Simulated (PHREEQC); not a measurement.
Solution A (37 mmol/kgw H3PO4 and 0.073 mmol/kgw NH3) is mixed with solution B (0.0057 mol/kgw HF, 0.027 mol/kgw NH4F and 3.8e-05 mol/kgw H4SiO4) at 15 °C; shares are by mass of water, 1 kg in all. Oxygen alone is held at its pressure in air (log pO2 = -0.68). CO2 from the air is kept out. Precipitation was switched off in this run.

Computed with PHREEQC (ion-association model, wateq4f.dat).

```csv
share of solution B,pH,F- (mol/kgw),H3PO4 (mol/kgw),H2PO4- (mol/kgw)
0,1.88,0,0.0223,0.0147
0.1,1.96,[?],0.0186,0.0147
0.2,2.05,[?],0.0149,0.0147
0.3,2.17,0.00108,[?],0.0145
0.4,2.31,0.00190,0.00795,0.0142
0.5,2.50,0.00334,0.00494,0.0136
0.6,[?],0.00586,[?],0.0122
0.7,2.97,0.00976,[?],[?]
0.8,3.22,0.0148,0.000467,0.00693
0.9,3.48,[?],0.000132,0.00357
1,3.78,0.0267,0,0
```

Complete the blanks.


- 0.1, F- (mol/kgw): 0.000242
- 0.2, F- (mol/kgw): 0.000579
- 0.3, H3PO4 (mol/kgw): 0.0114
- 0.6, pH: 2.73
- 0.6, H3PO4 (mol/kgw): 0.00262
- 0.7, H3PO4 (mol/kgw): 0.00119
- 0.7, H2PO4- (mol/kgw): 0.00991
- 0.9, F- (mol/kgw): 0.0205

wateq4f.dat counts part of the HF as a dimer, H2F2, which phreeqc.dat doesn't know; its constant is uncertain. H3PO4, which wateq4f.dat lacks, is added to it with the constant of phreeqc.dat. SiF6-2 is the database's only silicon fluoride.
